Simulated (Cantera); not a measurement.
Input (Python, Cantera) and output of one run.

```python
import numpy as np
import cantera as ct

gas_names = [...]  # 123 gases of nasa_gas.yaml made of C, H, O, Si
cond_names = """
    C(gr) C6H6(L) C7H8(L) C8H18(L),n-octa H2O(s) H2O(L) Si(cr) Si(L) SiC(b) SiO2(Lqz) SiO2(hqz) SiO2(L)
""".split()


# ... load() reads the species with a 1 bar reference pressure and builds the phases ...
atoms = {
    'TEOS': {'Si': 1, 'C': 8, 'H': 20, 'O': 4},
    'CO2': {'C': 1, 'O': 2},
    'H2': {'H': 2},
}
top_T = {'C(gr)': 4500, 'SiC(b)': 3050}  # K; cautious upper limits of use, not melting points


# ... equilibrate(T, P, feed) seeds the gas with the atoms and calls Mixture.equilibrate('TP', solver="vcs", rtol=1e-11, max_steps=5000) ...
results = []
feed = {'TEOS': 1, 'CO2': 1.2, 'H2': 8.8}  # mol
for P in [5, 26, 140, 710, 3700, 19000, 100000]:
    for T in [1023, 1098, 1173, 1248, 1323, 1398, 1473, 1548, 1623, 1698, 1773, 1848, 1923, 1998]:
        mix = equilibrate(T, P, feed)
        results.append((T, P, feed, dict(zip(mix.species_names, mix.species_moles))))

for T, P, feed, n in results:
    print(f"{T:7g} {P:10.4g}  " + (" + ".join(c for c in cond_names if n.get(c, 0) > 1e-12) or "gas only"))
```

Output:

```
   1023          5  C(gr) + SiO2(hqz)
   1098          5  C(gr) + SiO2(hqz)
   1173          5  C(gr) + SiC(b)
   1248          5  C(gr) + SiC(b)
   1323          5  C(gr) + SiC(b)
   1398          5  C(gr) + SiC(b)
   1473          5  C(gr) + SiC(b)
   1548          5  C(gr) + SiC(b)
   1623          5  C(gr) + SiC(b)
   1698          5  C(gr) + SiC(b)
   1773          5  C(gr) + SiC(b)
   1848          5  C(gr) + SiC(b)
   1923          5  C(gr) + SiC(b)
   1998          5  C(gr)
   1023         26  C(gr) + SiO2(hqz)
   1098         26  C(gr) + SiO2(hqz)
   1173         26  C(gr) + SiO2(hqz)
   1248         26  C(gr) + SiC(b)
   1323         26  C(gr) + SiC(b)
   1398         26  C(gr) + SiC(b)
   1473         26  C(gr) + SiC(b)
   1548         26  C(gr) + SiC(b)
   1623         26  C(gr) + SiC(b)
   1698         26  C(gr) + SiC(b)
   1773         26  C(gr) + SiC(b)
   1848         26  C(gr) + SiC(b)
   1923         26  C(gr) + SiC(b)
   1998         26  C(gr) + SiC(b)
   1023        140  C(gr) + SiO2(hqz)
   1098        140  C(gr) + SiO2(hqz)
   1173        140  C(gr) + SiO2(hqz)
   1248        140  C(gr) + SiO2(hqz)
   1323        140  C(gr) + SiC(b)
   1398        140  C(gr) + SiC(b)
   1473        140  C(gr) + SiC(b)
   1548        140  C(gr) + SiC(b)
   1623        140  C(gr) + SiC(b)
   1698        140  C(gr) + SiC(b)
   1773        140  C(gr) + SiC(b)
   1848        140  C(gr) + SiC(b)
   1923        140  C(gr) + SiC(b)
   1998        140  C(gr) + SiC(b)
   1023        710  C(gr) + SiO2(hqz)
   1098        710  C(gr) + SiO2(hqz)
   1173        710  C(gr) + SiO2(hqz)
   1248        710  C(gr) + SiO2(hqz)
   1323        710  C(gr) + SiO2(hqz)
   1398        710  C(gr) + SiC(b)
   1473        710  C(gr) + SiC(b)
   1548        710  C(gr) + SiC(b)
   1623        710  C(gr) + SiC(b)
   1698        710  C(gr) + SiC(b)
   1773        710  C(gr) + SiC(b)
   1848        710  C(gr) + SiC(b)
   1923        710  C(gr) + SiC(b)
   1998        710  C(gr) + SiC(b)
   1023       3700  C(gr) + SiO2(hqz)
   1098       3700  C(gr) + SiO2(hqz)
   1173       3700  C(gr) + SiO2(hqz)
   1248       3700  C(gr) + SiO2(hqz)
   1323       3700  C(gr) + SiO2(hqz)
   1398       3700  C(gr) + SiO2(hqz)
   1473       3700  C(gr) + SiC(b)
   1548       3700  C(gr) + SiC(b)
   1623       3700  C(gr) + SiC(b)
   1698       3700  C(gr) + SiC(b)
   1773       3700  C(gr) + SiC(b)
   1848       3700  C(gr) + SiC(b)
   1923       3700  C(gr) + SiC(b)
   1998       3700  C(gr) + SiC(b)
   1023    1.9e+04  C(gr) + SiO2(hqz)
   1098    1.9e+04  C(gr) + SiO2(hqz)
   1173    1.9e+04  C(gr) + SiO2(hqz)
   1248    1.9e+04  C(gr) + SiO2(hqz)
   1323    1.9e+04  C(gr) + SiO2(hqz)
   1398    1.9e+04  C(gr) + SiO2(hqz)
   1473    1.9e+04  C(gr) + SiO2(hqz)
   1548    1.9e+04  C(gr) + SiC(b) + SiO2(hqz)
   1623    1.9e+04  C(gr) + SiC(b)
   1698    1.9e+04  C(gr) + SiC(b)
   1773    1.9e+04  C(gr) + SiC(b)
   1848    1.9e+04  C(gr) + SiC(b)
   1923    1.9e+04  C(gr) + SiC(b)
   1998    1.9e+04  C(gr) + SiC(b)
   1023      1e+05  C(gr) + SiO2(hqz)
   1098      1e+05  C(gr) + SiO2(hqz)
   1173      1e+05  C(gr) + SiO2(hqz)
   1248      1e+05  C(gr) + SiO2(hqz)
   1323      1e+05  C(gr) + SiO2(hqz)
   1398      1e+05  C(gr) + SiO2(hqz)
   1473      1e+05  C(gr) + SiO2(hqz)
   1548      1e+05  C(gr) + SiO2(hqz)
   1623      1e+05  C(gr) + SiO2(hqz)
   1698      1e+05  C(gr) + SiC(b)
   1773      1e+05  C(gr) + SiC(b)
   1848      1e+05  C(gr) + SiC(b)
   1923      1e+05  C(gr) + SiC(b)
   1998      1e+05  C(gr) + SiC(b)
```

These are equilibrium values from Cantera (NASA tables, ideal gas, pure condensed phases), not measurements of a reactor. The feed counts by its element totals alone. Mutual solubility and eutectic melting of coexisting phases are not modelled. The tables hold silica as quartz up to 1696 K and as liquid above; real silica turns to tridymite and cristobalite and melts near 1996 K.
